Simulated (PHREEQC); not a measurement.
Synthetic water in mg/L, 20 °C, pH 6.36, pe 11.8:

```
constituent           mg/L
------------------  ------
Na                    2.23
K                     3.07
Ca                   0.868
Mg                    7.27
Cl                    12.5
S(6) as SO4           21.9
Alkalinity as HCO3    2.31
Zn                  0.0173
Li                  0.0384
Ba                   0.378
Cu(2)                0.131
N(5) as NO3         0.0734
```

Valence states are taken as typed.

Equilibrium calculation in PHREEQC: ion-association model, wateq4f.dat.

Each row changes one thing in this solution. Precipitation was switched off in this run.

```
case                                         CO2 (mol/kgw)  MgSO4 (mol/kgw)  Ba+2 (mol/kgw)  Cu+2 (mol/kgw)  CaSO4 (mol/kgw)  BaSO4 (mol/kgw)  SI of Barite (BaSO4)  SI of Tenorite (CuO)
-------------------------------------------  -------------  ---------------  --------------  --------------  ---------------  ---------------  --------------------  --------------------
as made                                            3.81e-5          9.39e-6         2.55e-6         1.75e-6          6.30e-7          2.01e-7                 +0.66                 -0.92
pH from 6.36 to 6.06 at the same alkalinity              …          9.39e-6         2.55e-6               …          6.30e-7          2.01e-7                 +0.66                     …
Ba from 0.378 to 1.13 mg/L                         3.81e-5          9.36e-6         7.63e-6         1.75e-6          6.28e-7          6.00e-7                 +1.13                 -0.92
Cu(2) from 0.131 to 0.393 mg/L                           …          9.38e-6         2.55e-6               …          6.29e-7          2.01e-7                 +0.66                 -0.44
```

Q: Fill in the missing entries.

A: 
- pH from 6.36 to 6.06 at the same alkalinity, CO2 (mol/kgw): 7.75e-5
- pH from 6.36 to 6.06 at the same alkalinity, Cu+2 (mol/kgw): 1.89e-6
- pH from 6.36 to 6.06 at the same alkalinity, SI of Tenorite (CuO): -1.48
- Cu(2) from 0.131 to 0.393 mg/L, CO2 (mol/kgw): 3.72e-5
- Cu(2) from 0.131 to 0.393 mg/L, Cu+2 (mol/kgw): 5.25e-6

Some of these states are supersaturated (in Barite, for instance).
